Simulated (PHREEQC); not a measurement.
3.4 g of hydrous ferric oxide (600 m²/g; 0.2 weak and 0.005 strong sites per Fe, Dzombak-Morel constants, diffuse double layer) in 1 kg of water with 0.05 mol/kgw of an inert sodium salt, at 25 °C; the pH is set by adding NaOH or the inert anion's acid. O2 is buffered at 0.21 atm. CO2 from the air is kept out. Nothing may precipitate in this run.

Base run: PHREEQC, ion-association model, wateq4f.dat. Each further column changes one thing. The table gives surface charge σ (C/m²).

```
pH      base  background salt from 0.05 to 0.005 mol/kgw  oxide from 3.4 to 17 g/kgw  0.014 mol/kgw CuCl2 added
----  ------  ------------------------------------------  --------------------------  -------------------------
3      0.358                                       0.319                       0.360                      0.363
3.75   0.319                                           ?                       0.327                      0.338
4.88   0.196                                       0.106                       0.204                          ?
5.62   0.120                                       0.056                       0.124                      0.331
6.38   0.065                                       0.026                       0.066                      0.337
7.12   0.030                                           ?                       0.030                      0.302
8.25  -0.004                                      -0.001                      -0.004                      0.175
9     -0.026                                      -0.009                      -0.026                      0.088
```

Q: Some entries are withheld; supply them.

A: 
- 3.75, background salt from 0.05 to 0.005 mol/kgw: 0.231
- 4.88, 0.014 mol/kgw CuCl2 added: 0.299
- 7.12, background salt from 0.05 to 0.005 mol/kgw: 0.011

The oxide is taken as insoluble; below pH 4 it would dissolve. In at least one series the solution becomes supersaturated in solids that the run did not let form, among them Tenorite, Atacamite. The database's constant for dissolved Cu(OH)2 is higher than later reviews accept.
